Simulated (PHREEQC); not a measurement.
0.48 mol of Quartz (SiO2) reacts with 1 kg of water holding 0.00013 mol KCl at 60 °C by the database's rate law, with 40 m² per mol, salt factor 1. Oxygen is held at 0.21 atm. CO2 is held at log p = -3.4 (atm). Nothing may precipitate in this run.

Base run: PHREEQC, ion-association model, phreeqc.dat. Each further column changes one thing. The table gives dissolved Si (mol/kgw).

```
time (s)      base  surface area ten times larger  temperature from 60 to 75 °C
--------  --------  -----------------------------  ----------------------------
20000      3.53e-7                        3.51e-6                       1.43e-6
31700      5.60e-7                        5.55e-6                       2.27e-6
50200      8.86e-7                        8.74e-6                       3.58e-6
79600      1.40e-6                        1.37e-5                       5.67e-6
200000     3.51e-6                        3.34e-5                       1.41e-5
317000     5.55e-6                        5.12e-5                       2.21e-5
502000     8.74e-6                        7.69e-5                       3.46e-5
796000     1.37e-5                       0.000113                       5.36e-5
1260000    2.15e-5                       0.000158                       8.18e-5
2000000    3.34e-5                       0.000209                      0.000123
5020000    7.69e-5                       0.000287                      0.000247
7960000   0.000113                       0.000300                      0.000322
1.26e7    0.000158                       0.000302                      0.000388
2.00e7    0.000209                       0.000303                      0.000429
```

At this temperature some constants are extrapolated from 25 °C, and those without enthalpy data are left unchanged.
